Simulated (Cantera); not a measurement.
Predominance diagram of Cr at 902 °C against the partial pressures of O2 and N2 (log10, bar). Cantera with NASA thermochemical tables; ideal gases at 1 bar, condensed phases pure. Candidates: Cr(s), CrN(s), Cr2N(s), Cr2O3(s). Only these pure phases compete in this equilibrium. 

```
log p(N2) \ log p(O2)
        columns: -34, -32.5, -30.9, -29.4, -27.8, -26.3, -24.7, -23.2, -21.6, -20.1, -18.5, -17, -15.5, -13.9, -12.4, -10.8, -9.3, -7.7, -6.2, -4.6, -3.1, -1.5, 0
      0  A A A A A A A A B B B B B B B B B B B B B B B
   -1.2  A A A A A A A B B B B B B B B B B B B B B B B
   -2.4  C C C C C C C B B B B B B B B B B B B B B B B
   -3.6  D D D D D D D B B B B B B B B B B B B B B B B
   -4.8  D D D D D D D B B B B B B B B B B B B B B B B
     -6  D D D D D D D B B B B B B B B B B B B B B B B
   -7.2  D D D D D D D B B B B B B B B B B B B B B B B
   -8.4  D D D D D D D B B B B B B B B B B B B B B B B
   -9.6  D D D D D D D B B B B B B B B B B B B B B B B
  -10.8  D D D D D D D B B B B B B B B B B B B B B B B
    -12  D D D D D D D B B B B B B B B B B B B B B B B
```

A: CrN(s); B: Cr2O3(s); C: Cr2N(s); D: Cr(s).
